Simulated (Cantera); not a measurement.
A perfectly stirred reactor is fed with C₂H₆ : O₂ : N₂ = 1 : 2.8 : 17.1 (molar parts), equivalence ratio 1.2, at 1000000 Pa; it is adiabatic with a 725 K inlet, and is followed from long to short residence time, starting on the burning branch (τ in s: 0.36, 0.088, 0.022, 0.0052, 0.0013, 0.00031, 7.6e-05, 1.8e-05, 4.5e-06).

Computed with Cantera and GRI-Mech 3.0 (53 species, 325 reactions).

Q: Predict: blow-out, bracketed by the residence times tried; x(C₂H₆) at τ = 0.360 s; x(O₂) at τ = 0.360 s; x(OH) at τ = 0.360 s; x(H₂O) at τ = 0.360 s; x(N₂O) at τ = 0.360 s; x(C₂H₆) at τ = 1.30 ms; x(O₂) at τ = 1.30 ms; x(OH) at τ = 1.30 ms; x(H₂O) at τ = 1.30 ms; x(N₂O) at τ = 1.30 ms.

A: 
```
Item                                                                          Result
------------------------------------------------  ----------------------------------
blow-out, bracketed by the residence times tried  burning at 76.0 µs, out at 18.0 µs
x(C₂H₆) at τ = 0.360 s                                                       9.72e-8
x(O₂) at τ = 0.360 s                                                         2.03e-5
x(OH) at τ = 0.360 s                                                         6.46e-5
x(H₂O) at τ = 0.360 s                                                          0.114
x(N₂O) at τ = 0.360 s                                                        4.22e-9
x(C₂H₆) at τ = 1.30 ms                                                       1.72e-5
x(O₂) at τ = 1.30 ms                                                         0.00139
x(OH) at τ = 1.30 ms                                                        0.000271
x(H₂O) at τ = 1.30 ms                                                          0.114
x(N₂O) at τ = 1.30 ms                                                        1.09e-7
```
